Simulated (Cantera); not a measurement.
# Reactions in the system H-N-O-Zr

Standard-state values (1 bar) from the NASA 1993 polynomials, evaluated with Cantera. Values are per mole of reaction as written; species without (g) are pure solids or liquids, kept so even where they would boil at 1 bar. ZrN: taken at fixed stoichiometry.

2 ZrO₂(g) + 6 NH₃(g) ⇌ 2 ZrN + 9 H₂(g) + 4 NO(g)

| T (K) | ΔH° (kJ) | ΔS° (J/K) | ΔG° (kJ) | log10 K |
|---|---|---|---|---|
| 923 | 550.8 | 525.8 | 65.6 | -3.71 |
| 973 | 554.3 | 529.4 | 39.2 | -2.10 |
| 1023 | 557.4 | 532.6 | 12.6 | -0.64 |
| 1073 | 560.4 | 535.4 | -14.1 | 0.68 |
| 1123 | 563.3 | 538.0 | -40.9 | 1.90 |

6 ZrO₂(g) + 6 NH₃(g) ⇌ 4 O₃(g) + 6 ZrN + 9 H₂(g)

```json
[
 {"T (K)": "923", "ΔH° (kJ)": "470.3", "ΔS° (J/K)": "-245.5", "ΔG° (kJ)": "696.9", "log10 K": "-39.44"},
 {"T (K)": "973", "ΔH° (kJ)": "477.3", "ΔS° (J/K)": "-238.1", "ΔG° (kJ)": "709.0", "log10 K": "-38.06"},
 {"T (K)": "1023", "ΔH° (kJ)": "484.1", "ΔS° (J/K)": "-231.2", "ΔG° (kJ)": "720.7", "log10 K": "-36.80"},
 {"T (K)": "1073", "ΔH° (kJ)": "490.8", "ΔS° (J/K)": "-224.9", "ΔG° (kJ)": "732.1", "log10 K": "-35.64"},
 {"T (K)": "1123", "ΔH° (kJ)": "497.3", "ΔS° (J/K)": "-219.0", "ΔG° (kJ)": "743.2", "log10 K": "-34.57"}
]
```
